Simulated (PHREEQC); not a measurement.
Dissolve 0.017 mol HF, 0.1 mol (CH3)4NF and 0.057 mol H3PO4 per kg of water at 42 °C. Closed to the air; pH follows from the charge balance.

Model: ion-association model, wateq4f.dat, run in PHREEQC.

| quantity | before | after |
|---|---|---|
| pH | 3.08 | 3.19 |
| ionic strength (mol/kgw) | 0.101 | 0.101 |
| H2PO4- (mol/kgw) | 0.0512 | 0.0524 |
| HF (mol/kgw) | 0.0509 | 0.0400 |
| F- (mol/kgw) | 0.0408 | 0.0412 |
| HF2- (mol/kgw) | 0.00899 | 0.00714 |

Q: What was changed between the two runs?
A) HF left out
B) temperature from 42 to 75 °C
C) temperature from 42 to 10 °C
D) diluted 10-fold with water

A: A, HF left out

This is a speciation only: nothing precipitates in the calculation. (CH3)4N+ isn't in the database: it is added as a free cation with an ion size of 4 Å. wateq4f.dat counts part of the HF as a dimer, H2F2, which phreeqc.dat doesn't know; its constant is uncertain. H3PO4, which wateq4f.dat lacks, is added to it with the constant of phreeqc.dat. Constants without temperature data keep their 25 °C values here.
